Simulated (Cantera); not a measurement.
**Dilute partial oxidation**

An isothermal, constant-pressure homogeneous reactor starts with 0.550 % C₂H₄, 2.90 % O₂, 96.6 % N₂, equivalence ratio 0.57, at 1050 K and 0.670 bar.

Detailed kinetics in Cantera: GRI-Mech 3.0 (53 species, 325 reactions). GRI-Mech 3.0 was tuned for natural gas; its chemistry of ethylene as a main component is partial and can be far from experiment.

```tsv
t (s)	x C₂H₄	x O₂	x C₂H₂	x OH	x CH₃	x HCO
0.000200	0.00550	0.0290	8.97e-11	<1e-12	<1e-12	<1e-12
0.000469	0.00550	0.0290	2.10e-10	<1e-12	<1e-12	<1e-12
0.00110	0.00550	0.0290	4.92e-10	<1e-12	<1e-12	<1e-12
0.00257	0.00550	0.0290	1.15e-9	<1e-12	<1e-12	<1e-12
0.00603	0.00550	0.0290	2.71e-9	<1e-12	1.25e-12	<1e-12
0.0141	0.00550	0.0290	6.34e-9	<1e-12	1.43e-11	<1e-12
0.0331	0.00550	0.0290	1.51e-8	2.36e-11	3.00e-9	<1e-12
0.0777	<1e-12	0.0143	<1e-12	1.69e-5	2.61e-11	1.73e-10
0.182	<1e-12	0.0127	<1e-12	6.58e-6	<1e-12	1.82e-12
0.427	<1e-12	0.0125	<1e-12	2.96e-6	<1e-12	<1e-12
1.00	<1e-12	0.0125	<1e-12	1.38e-6	<1e-12	<1e-12
```
x: mole fraction; the columns are a selection and need not sum to one.

Equilibrium at this temperature and pressure: C₂H₄ <1e-12, O₂ 0.0124, C₂H₂ <1e-12, OH 5.29e-8, CH₃ <1e-12, HCO <1e-12 (gas phase only).
